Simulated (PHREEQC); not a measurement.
PHREEQC input (Pitzer model, pitzer.dat):

```
SOLUTION 1
  temp 29
  units mol/kgw
  pH 7 charge
  Br 1.5
  Na 1.5
  S(6) 0.0071
  K 0.0142
  Cl 0.3
  Li 0.3
END
```

Output (species under 1e-08 mol/kgw left out):

```
Initial solution 1.

-----------------------------Solution composition------------------------------

	Elements           Molality       Moles

	Br                1.500e+00   1.500e+00
	Cl                3.000e-01   3.000e-01
	K                 1.420e-02   1.420e-02
	Li                3.000e-01   3.000e-01
	Na                1.500e+00   1.500e+00
	S(6)              7.100e-03   7.100e-03

----------------------------Description of solution----------------------------

                                       pH  =   6.696      Charge balance
                                       pe  =   4.000
    Specific Conductance (µS/cm,  29°C)  = 133192
                        Density (g/cm³)  =   1.11351
                               Volume (L)  =   1.04920
                        Activity of water  =   0.935
                 Ionic strength (mol/kgw)  =   1.821e+00
                       Mass of water (kg)  =   1.000e+00
                 Total alkalinity (eq/kg)  =   4.320e-17
                       Temperature (°C)  =  29.00
                  Electrical balance (eq)  =  -8.661e-15
 Percent error, 100*(Cat-|An|)/(Cat+|An|)  =  -0.00
                               Iterations  =  10
                         Gamma iterations  =   5
                      Osmotic coefficient  =   1.03046
                         Density of water  =   0.99594
                                  Total H  = 1.110124e+02
                                  Total O  = 5.553462e+01

----------------------------Distribution of species----------------------------

                                                    MacInnes  MacInnes
                                MacInnes       Log       Log       Log    mole V
   Species          Molality    Activity  Molality  Activity     Gamma  cm³/mol

   OH-             1.547e-07   6.337e-08    -6.810    -7.198    -0.388     -0.70
   H+              1.444e-07   2.014e-07    -6.841    -6.696     0.145      0.00
   H2O             5.551e+01   9.350e-01     1.744    -0.029     0.000     18.09
Br            1.500e+00
   Br-             1.500e+00   9.380e-01     0.176    -0.028    -0.204     25.88
Cl            3.000e-01
   Cl-             3.000e-01   1.736e-01    -0.523    -0.760    -0.237     19.35
K             1.420e-02
   K+              1.420e-02   9.660e-03    -1.848    -2.015    -0.167     10.35
Li            3.000e-01
   Li+             3.000e-01   3.355e-01    -0.523    -0.474     0.049     -0.38
Na            1.500e+00
   Na+             1.500e+00   1.285e+00     0.176     0.109    -0.067      0.21
S(6)          7.100e-03
   SO4-2           7.100e-03   2.367e-04    -2.149    -3.626    -1.477     21.29
   HSO4-           1.036e-08   5.078e-09    -7.985    -8.294    -0.310     41.63

------------------------------Saturation indices-------------------------------

  Phase               SI** log IAP   log K(302 K,   1 atm)

  Arcanite         -5.83     -7.66   -1.83  K2SO4
  Glaserite        -9.44    -13.19   -3.75  NaK3(SO4)2
  H2O(g)           -1.43     -0.03    1.40  H2O
  Halite           -2.24     -0.65    1.59  NaCl
  Mirabilite       -2.63     -3.70   -1.07  Na2SO4:10H2O
  Misenite        -70.87    -81.68  -10.81  K8H6(SO4)7
  Sylvite          -3.72     -2.78    0.94  KCl
  Thenardite       -3.09     -3.41   -0.32  Na2SO4

**For a gas, SI = log10(fugacity). Fugacity = pressure * phi / 1 atm.
  For ideal gases, phi = 1.
```

No solid was allowed to form. Rows of some solids may be left out of the saturation table. The pe isn't typed and stays at its default of 4, so the indices of metals, sulfur and redox gases mean little.
